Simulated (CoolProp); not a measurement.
The fluid at 298.15 K and 0.413 MPa is compressed adiabatically to 1.88 MPa with isentropic efficiency 0.85. The same conditions are run with several fluids, on thermodynamics alone (safety and materials aside).

The numbers come from the reference Helmholtz-energy equation of state of each fluid (R1234ze(E): Thol 2016; R507A: Lemmon 2003; R13: Platzer 1990; R410A: Lemmon 2003; ethylene: Smukala 2000) in CoolProp. The equations of Platzer and Polt are older, rougher fits. Blends and air are pseudo-pure fits.

| fluid | work (kJ/kg) | final temperature (K) | final density (kg/m³) |
|---|---|---|---|
| R1234ze(E) | 34.0 | 357.2 | 103 |
| R507A | 42.8 | … | … |
| R13 | … | 371.3 | … |
| R410A | 62.7 | … | … |
| ethylene | … | 406.7 | 16.2 |

Task: Complete the blanks.

Result: 
- R507A, final temperature (K): 359.2
- R507A, final density (kg/m³): 75.4
- R13, work (kJ/kg): 43.9
- R13, final density (kg/m³): 69.4
- R410A, final temperature (K): 381.4
- R410A, final density (kg/m³): 48.0
- ethylene, work (kJ/kg): 176
